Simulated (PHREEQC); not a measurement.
Reverse-osmosis reject

Model water analysis in mmol/kgw, 25 °C, pH 7.53: Na 69.2; K 8.71; Ca 0.277; Mg 27.9; Cl 125; S(6) 0.254; Alkalinity (meq/kgw) 2.91; Si 0.018.

Cl is adjusted to close the charge balance.
Valence states are taken as typed.

All values are PHREEQC results (Pitzer model, pitzer.dat), not measurements.

Q: Give the saturation index SI = log(IAP/K) of Magnesite (MgCO3), Mirabilite (Na2SO4:10H2O), Gypsum (CaSO4:2H2O), Hexahydrite (MgSO4:6H2O), Halite (NaCl), before anything precipitates. Which could form?

A: Magnesite +0.33; Mirabilite -5.61; Gypsum -3.72; Hexahydrite -4.74; Halite -3.88. Supersaturated: Magnesite. (pH 7.53.)
